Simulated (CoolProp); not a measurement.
Vapour pressure (MPa) of CF3OCH3 (HFE-143m): the reference equation beside estimates from Tc = 377.9 K, pc = 3.645 MPa, ω = 0.289.

Values from CoolProp's reference Helmholtz-energy equation of state, Akasaka 2012.

| T (K) | reference | Lee-Kesler | Redlich-Kwong | Peng-Robinson |
|---|---|---|---|---|
| 266.2 | 0.1990 | 0.1997 | 0.3359 | 0.1988 |
| 276.5 | 0.2886 | 0.2905 | 0.4579 | 0.2882 |
| 286.9 | 0.4075 | 0.4108 | 0.6100 | 0.4070 |
| 297.3 | 0.5602 | 0.5650 | 0.7945 | 0.5599 |
| 307.7 | 0.7523 | 0.7585 | 1.015 | 0.7531 |
| 318.1 | 0.9901 | 0.9972 | 1.273 | 0.9927 |
| 328.4 | 1.277 | 1.284 | 1.570 | 1.283 |
| 338.8 | 1.625 | 1.633 | 1.913 | 1.635 |
| 349.2 | 2.040 | 2.049 | 2.304 | 2.056 |
| 359.6 | 2.533 | 2.543 | 2.743 | 2.554 |
| 370 | 3.117 | 3.128 | 3.235 | 3.138 |

Absolute difference from the reference over all 11 rows, mean and median: Lee-Kesler 0.6 and 0.5 %, Redlich-Kwong 31.7 and 28.6 %, Peng-Robinson 0.4 and 0.3 %.
